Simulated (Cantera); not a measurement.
A perfectly stirred reactor is fed with 11.3 % C₂H₆, 23.4 % O₂, 65.3 % N₂, at 5.00 bar; it is adiabatic with a 325 K inlet, and is followed from long to short residence time, starting on the burning branch (τ in s: 0.27, 0.071, 0.019, 0.005, 0.0013, 0.00035, 9.4e-05, 2.5e-05, 6.6e-06).

Model: GRI-Mech 3.0 (53 species, 325 reactions), integrated in Cantera.

x: mole fraction; the columns are a selection and need not sum to one.

```csv
τ (s),T (K),x C₂H₆,x O₂,x H₂,x CH₂CO,x CH₂O
0.27,2071,2.29e-7,2.01e-5,0.120,6.31e-7,6.67e-7
0.071,2075,9.38e-7,7.13e-5,0.117,2.55e-6,2.01e-6
0.019,2082,3.60e-6,0.000237,0.110,9.12e-6,5.46e-6
0.0050,2088,(withheld),(withheld),(withheld),(withheld),(withheld)
0.0013,2081,(withheld),(withheld),(withheld),(withheld),(withheld)
0.00035,2044,0.000166,0.00603,0.0815,0.000193,8.04e-5
9.4e-5,1856,0.00136,0.0251,0.0722,0.000942,0.000301
2.5e-5,325,0.113,0.234,<1e-12,<1e-12,<1e-12
6.6e-6,325,0.113,0.234,<1e-12,<1e-12,<1e-12
```

Task: Complete the blanks.

Result: 
- 0.0050, x C₂H₆: 1.29e-5
- 0.0050, x O₂: 0.000744
- 0.0050, x H₂: 0.101
- 0.0050, x CH₂CO: 2.81e-5
- 0.0050, x CH₂O: 1.40e-5
- 0.0013, x C₂H₆: 4.53e-5
- 0.0013, x O₂: 0.00218
- 0.0013, x H₂: 0.0902
- 0.0013, x CH₂CO: 7.64e-5
- 0.0013, x CH₂O: 3.43e-5
